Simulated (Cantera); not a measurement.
Cantera run:

```python
import numpy as np
import cantera as ct

gas_names = """
    Br Br2 N N2 Si SiBr SiBr2 SiBr3 SiBr4 SiN Si2 Si2N Si3
""".split()
cond_names = """
    Br2(cr) Br2(L) Si(cr) Si(L) Si3N4(a)
""".split()


# ... load() reads the species with a 1 bar reference pressure and builds the phases ...
atoms = {
    'Si': {'Si': 1},
    'Br2': {'Br': 2},
    'N2': {'N': 2},
}
top_T = {'Si3N4(a)': 2400}  # K; cautious upper limits of use, not melting points


# ... equilibrate(T, P, feed) seeds the gas with the atoms and calls Mixture.equilibrate('TP', solver="vcs", rtol=1e-11, max_steps=5000) ...
results = []
feed = {'Si': 1, 'Br2': 4.2, 'N2': 0.49}  # mol
T = 1675  # K
for P in [1, 4.2, 18, 75, 320, 1300, 5600, 24000, 100000]:
    mix = equilibrate(T, P, feed)
    results.append((T, P, feed, dict(zip(mix.species_names, mix.species_moles))))

top = {s: max(r[3][s] / sum(r[3][g] for g in gas_names) for r in results) for s in gas_names}
cols = sorted((s for s in top if top[s] > 1e-05), key=lambda s: -top[s])[:8]
seen = [c for c in cond_names if any(r[3].get(c, 0) > 1e-12 for r in results)]
print("log10 of partial pressures in bar; condensed amounts in mol")
print(f"{'P/Pa':>10s}" + "".join(f"{s[:9]:>10s}" for s in cols + seen))
for T, P, feed, n in results:
    ng = sum(n[g] for g in gas_names)
    print(f"{P:10.4g}" + "".join(f"{np.log10(max(n[s] / ng * P / 1e5, 1e-99)):10.3f}" for s in cols)
          + "".join(f"{n.get(c, 0):10.4g}" for c in seen))
```

It prints:

```
log10 of partial pressures in bar; condensed amounts in mol
      P/Pa        Br       Br2     SiBr4     SiBr2        N2     SiBr3        Si      SiBr
         1    -5.088    -9.853   -12.020    -5.981    -6.219    -9.522    -7.002    -7.069
       4.2    -4.467    -8.612   -10.085    -5.287    -5.585    -8.208    -7.549    -6.995
        18    -3.836    -7.349    -8.181    -4.646    -4.951    -6.936    -8.172    -6.986
        75    -3.217    -6.111    -6.329    -4.032    -4.330    -5.702    -8.795    -6.991
       320    -2.592    -4.860    -4.496    -3.449    -3.687    -4.495    -9.463    -7.034
      1300    -2.005    -3.687    -3.012    -3.138    -3.019    -3.597   -10.326    -7.309
      5600    -1.416    -2.510    -2.057    -3.361    -2.319    -3.231   -11.725    -8.120
   2.4e+04    -0.876    -1.430    -1.339    -3.723    -1.639    -3.053   -13.168    -9.023
     1e+05    -0.425    -0.528    -0.661    -3.947    -0.968    -2.826   -14.294    -9.698
```

Equilibrium computed with Cantera from the NASA thermochemical tables; the gas is ideal and each condensed phase is pure. The tables' values for SiBr3, SiBr are old estimates; treat these amounts as uncertain.
